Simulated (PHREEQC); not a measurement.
PHREEQC input (ion-association model, phreeqc.dat):

```
SOLUTION 1
  temp 30
  units mol/kgw
  pH 7 charge
  F 0.972
  Si 0.16
  P 0.0043
  S(6) 0.018
END
```

Output (species under 1e-12 mol/kgw left out):

```
Initial solution 1.

-----------------------------Solution composition------------------------------

	Elements           Molality       Moles

	F                 9.720e-01   9.720e-01
	P                 4.300e-03   4.300e-03
	S(6)              1.800e-02   1.800e-02
	Si                1.600e-01   1.600e-01

----------------------------Description of solution----------------------------

                                       pH  =   0.588      Charge balance
                                       pe  =   4.000
    Specific Conductance (µS/cm,  30°C)  = 94510
                        Density (g/cm³)  =   1.01261
                               Volume (L)  =   1.01277
                        Activity of water  =   0.991
                 Ionic strength (mol/kgw)  =   4.998e-01
                       Mass of water (kg)  =   1.000e+00
                 Total alkalinity (eq/kg)  =  -1.012e+00
                       Temperature (°C)  =  30.00
                  Electrical balance (eq)  =   3.830e-15
 Percent error, 100*(Cat-|An|)/(Cat+|An|)  =   0.00
                               Iterations  =  12
                                  Total H  = 1.114000e+02
                                  Total O  = 5.559877e+01

----------------------------Distribution of species----------------------------

                                               Log       Log       Log    mole V
   Species          Molality    Activity  Molality  Activity     Gamma  cm³/mol

   H+              3.386e-01   2.583e-01    -0.470    -0.588    -0.118      0.00
   H2O             5.551e+01   9.909e-01     1.744    -0.004     0.000     18.09
F             9.720e-01
   SiF6-2          1.592e-01   3.384e-02    -0.798    -1.471    -0.672     45.49
   HF              1.695e-02   1.901e-02    -1.771    -1.721     0.050     12.71
   F-              7.109e-05   4.481e-05    -4.148    -4.349    -0.200     -0.62
   HF2-            4.633e-06   3.388e-06    -5.334    -5.470    -0.136     22.92
P             4.300e-03
   H3PO4           4.133e-03   4.638e-03    -2.384    -2.334     0.050     47.66
   H2PO4-          1.666e-04   1.150e-04    -3.778    -3.939    -0.161     34.36
   HPO4-2          1.336e-10   2.841e-11    -9.874   -10.547    -0.672      9.20
S(6)          1.800e-02
   HSO4-           1.595e-02   1.167e-02    -1.797    -1.933    -0.136     41.19
   SO4-2           2.046e-03   4.156e-04    -2.689    -3.381    -0.692     17.74
Si            1.600e-01
   SiF6-2          1.592e-01   3.384e-02    -0.798    -1.471    -0.672     45.49
   H4SiO4          8.378e-04   9.400e-04    -3.077    -3.027     0.050     51.69

------------------------------Saturation indices-------------------------------

  Phase               SI** log IAP   log K(303 K,   1 atm)

  Chalcedony        0.48     -3.02   -3.49  SiO2
  H2(g)            -9.23    -12.35   -3.11  H2
  H2O(g)           -1.38     -0.00    1.38  H2O
  O2(g)           -63.18    -66.11   -2.93  O2
  Quartz            0.89     -3.02   -3.91  SiO2
  SiO2(a)          -0.35     -3.02   -2.67  SiO2

**For a gas, SI = log10(fugacity). Fugacity = pressure * phi / 1 atm.
  For ideal gases, phi = 1.
```

Precipitation was switched off in this run. The solution is supersaturated, for example in Quartz (slow to form), Chalcedony (slow to form), so a real one may precipitate; this is no full list. Complexes and solids missing from the database can't appear. SiF6-2 is the database's only silicon fluoride. Rows of some solids may be left out of the saturation table. The pe isn't typed and stays at its default of 4, so the indices of metals, sulfur and redox gases mean little. The printed conductance leaves out ions that have no diffusion coefficient in the database.
